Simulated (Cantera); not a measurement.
Charge: 1 mol SiC, 0.11 mol CO2, 34 mol N2, equilibrated at 925 K and 0.150 Pa.

These are equilibrium values from Cantera (NASA tables, ideal gas, pure condensed phases), not measurements of a reactor. Candidate condensed phases: C, Si, SiC, SiO2, Si2N2O, Si3N4; 34 gas species. N2 is the only nitrogen source here; it is nearly inert below about 1500 K, so the nitride shown seldom forms there in practice. The numbers say what is thermodynamically allowed, not how fast it happens.

Base state: N2 1.00 (mole fractions); condensed: C(graphite) + Si2N2O(s) + Si3N4(s).

Q: What changes in the equilibrium state with this change: CO2 from 0.11 to 0.72 mol?

A: 
```tsv
species	before	after
N2	1.00	0.973
CO	4.91e-8	0.0273
C(graphite), mol	1.11	0.780
Si2N2O(s), mol	0.220	0.500
Si3N4(s), mol	0.187	0
```

Q: What changes in the equilibrium state with this change: temperature from 925 K to 2025 K?

A: 
| species | before | after |
|---|---|---|
| N2 | 1.00 | 0.965 |
| Si | <1e-9 | 0.0271 |
| CO | 4.91e-8 | 0.00624 |
| SiC2 | <1e-9 | 0.00126 |
| CN | <1e-9 | 0.000625 |
| C | <1e-9 | 3.45e-5 |
| C3 | <1e-9 | 3.39e-5 |
| C(graphite), mol | 1.11 | 0.774 |
| Si2N2O(s), mol | 0.220 | 0 |
| Si3N4(s), mol | 0.187 | 0 |
